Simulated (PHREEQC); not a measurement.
**Phosphoric acid bath (model solution)**

Solution (25 °C): 0.0018 mol/kgw NaH2PO4, 0.042 mol/kgw H2SO4 and 0.0014 mol/kgw H3AsO4. It is in equilibrium with CO2 at log p = -1 (atm). Otherwise closed; pH follows from the charge balance.

All values are PHREEQC results (ion-association model, wateq4f.dat), not measurements.

Each row changes one thing in this solution. No solid was allowed to form.

| case | pH | ionic strength (mol/kgw) | HSO4- (mol/kgw) | SO4-2 (mol/kgw) | H3PO4 (mol/kgw) | H3AsO4 (mol/kgw) | SI of Mirabilite (Na2SO4:10H2O) | SI of Nahcolite (NaHCO3) |
|---|---|---|---|---|---|---|---|---|
| as made | 1.35 | 0.0679 | 0.0292 | 0.0127 | 0.00151 | 0.00123 | -6.86 | -9.78 |
| 0.0028 mol/kgw HCl added | 1.33 | 0.0700 | 0.0296 | 0.0124 | 0.00152 | 0.00123 | -6.88 | -9.79 |
| NaH2PO4 from 0.0018 to 0.0009 mol/kgw | 1.34 | 0.0675 | 0.0294 | 0.0126 | 0.000758 | 0.00123 | -7.47 | -10.08 |
| NaH2PO4 from 0.0018 to 0.018 mol/kgw | 1.44 | 0.0753 | 0.0267 | 0.0148 | 0.0145 | 0.00119 | -4.82 | -8.68 |
| diluted 10-fold with water | 2.19 | 0.0101 | 0.00133 | 0.00287 | 8.30e-5 | 7.51e-5 | -9.19 | -9.87 |
| H2SO4 from 0.042 to 0.0084 mol/kgw | 1.95 | 0.0192 | 0.00355 | 0.00482 | 0.00106 | 0.000926 | -7.05 | -9.13 |
| H3AsO4 from 0.0014 to 0.007 mol/kgw | 1.34 | 0.0684 | 0.0293 | 0.0126 | 0.00152 | 0.00614 | -6.87 | -9.78 |
| temperature from 25 to 80 °C | 1.42 | 0.0518 | 0.0373 | 0.00471 | 0.00160 | 0.00126 | -9.46 | -10.54 |

H3PO4, which wateq4f.dat lacks, is added to it with the constant of phreeqc.dat. Away from 25 °C the constants follow the database's enthalpies or fits; those with neither stay at their 25 °C values.
